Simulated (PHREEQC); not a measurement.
**Phosphoric acid bath (model solution)**

Dissolve 0.0077 mol NaH2PO4 and 0.053 mol HF per kg of water at 25 °C. Closed to the air; pH follows from the charge balance.

Model: ion-association model, phreeqc.dat, run in PHREEQC.

Each row changes one thing in this solution. No solid was allowed to form.

```json
[
 {"case": "as made", "pH": "2.33", "ionic strength (mol/kgw)": "0.0129", "HF (mol/kgw)": "0.0437", "F- (mol/kgw)": "0.00697", "H2PO4- (mol/kgw)": "0.00475", "H3PO4 (mol/kgw)": "0.00295"},
 {"case": "0.013 mol/kgw HBr added", "pH": "1.96", "ionic strength (mol/kgw)": "0.0202", "HF (mol/kgw)": "0.0484", "F- (mol/kgw)": "0.00337", "H2PO4- (mol/kgw)": "0.00318", "H3PO4 (mol/kgw)": "0.00452"},
 {"case": "temperature from 25 to 85 °C", "pH": "2.62", "ionic strength (mol/kgw)": "0.0103", "HF (mol/kgw)": "0.0467", "F- (mol/kgw)": "0.00451", "H2PO4- (mol/kgw)": "0.00492", "H3PO4 (mol/kgw)": "0.00278"},
 {"case": "0.028 mol/kgw Na2CO3 added", "pH": "5.35", "ionic strength (mol/kgw)": "0.0626", "HF (mol/kgw)": "0.000271", "F- (mol/kgw)": "0.0514", "H2PO4- (mol/kgw)": "0.00749", "H3PO4 (mol/kgw)": "3.98e-6"},
 {"case": "NaH2PO4 from 0.0077 to 0.00693 mol/kgw", "pH": "2.32", "ionic strength (mol/kgw)": "0.0122", "HF (mol/kgw)": "0.0439", "F- (mol/kgw)": "0.00683", "H2PO4- (mol/kgw)": "0.00424", "H3PO4 (mol/kgw)": "0.00269"}
]
```

Species that the database lacks are ignored. Constants without temperature data keep their 25 °C values here.
